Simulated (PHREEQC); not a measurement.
Predominance of Fe at 10 °C: total Fe 2e-08 mol/kgw, in an inert sodium salt; pH is set by adding NaOH or an inert acid, and the ionic strength runs from 0.10 to 0.23 mol/kgw over the map. No CO2 enters from the air. The second axis is log10 of total F in mol/kgw; Fe is present as Fe(3), under 0.21 atm of O2. Only these solids could form: Goethite.  Each point names the form that holds most of the Fe.

Model: ion-association model, wateq4f.dat, run in PHREEQC.

Q: At log total F = -2.93, how does the predominant form change with pH (grid from 1 to 13, step 0.75)?

A: FeF+2 at pH 1 to 1.75; FeF2+ at pH 2.5 to 4; Goethite (solid) at pH 4.75 to 13.

Q: At log total F = -4.93, how does the predominant form change with pH (grid from 1 to 13, step 0.75)?

A: Fe+3 at pH 1 to 1.75; FeF+2 at pH 2.5; Goethite (solid) at pH 3.25 to 13.

Phases and species missing from the database can't appear, and slow reactions may keep a real system off this map. At this temperature some constants are extrapolated from 25 °C, and those without enthalpy data are left unchanged. Fluoro complexes past AlF4- and FeF3 are missing from the database.
